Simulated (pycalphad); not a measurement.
Source of the numbers: pycalphad with the COST 507 light-alloy database (1999); pressure 1 atm. The data set is of 1999 and partly superseded. Diffusion is slow at the low end, where real alloys seldom reach equilibrium.

Molar enthalpy of Ti-7.278Si (wt.%) in equilibrium (SER reference):

```json
[
 {"T (°C)": "2327", "H (kJ/mol)": "78.20", "phases": "liquid"},
 {"T (°C)": "2177", "H (kJ/mol)": "71.60", "phases": "liquid"},
 {"T (°C)": "2027", "H (kJ/mol)": "64.99", "phases": "liquid"},
 {"T (°C)": "1877", "H (kJ/mol)": "58.38", "phases": "liquid"},
 {"T (°C)": "1727", "H (kJ/mol)": "51.78", "phases": "liquid"},
 {"T (°C)": "1577", "H (kJ/mol)": "45.18", "phases": "liquid"},
 {"T (°C)": "1502", "H (kJ/mol)": "41.93", "phases": "liquid"},
 {"T (°C)": "1427", "H (kJ/mol)": "38.74", "phases": "liquid"},
 {"T (°C)": "1277", "H (kJ/mol)": "18.60", "phases": "bcc + SI3TI5"},
 {"T (°C)": "1202", "H (kJ/mol)": "16.04", "phases": "bcc + SI3TI5"},
 {"T (°C)": "1127", "H (kJ/mol)": "12.39", "phases": "bcc + SITI3"},
 {"T (°C)": "977", "H (kJ/mol)": "7.29", "phases": "bcc + SITI3"},
 {"T (°C)": "827", "H (kJ/mol)": "-0.12", "phases": "hcp + SITI3"},
 {"T (°C)": "677", "H (kJ/mol)": "-4.97", "phases": "hcp + SITI3"},
 {"T (°C)": "527", "H (kJ/mol)": "-9.62", "phases": "hcp + SITI3"},
 {"T (°C)": "377", "H (kJ/mol)": "-14.07", "phases": "hcp + SITI3"},
 {"T (°C)": "227", "H (kJ/mol)": "-18.31", "phases": "hcp + SITI3"}
]
```

Cooling from 1427 °C to 1277 °C, across the freezing range, releases 20.1 kJ/mol, or 442 J/g. The slope is 42 J/(mol K) in the liquid and 34 J/(mol K) just below the solidus, where it includes any heat of precipitation. Liquidus 1389 °C, solidus 1340 °C. Changes were sought between steps of 75 K, so a narrower field can be missed.

Database names, with the compositions (at.%) that they take in these runs: SI3TI5: Ti 64 Si 36; SITI3: Ti 75 Si 25.
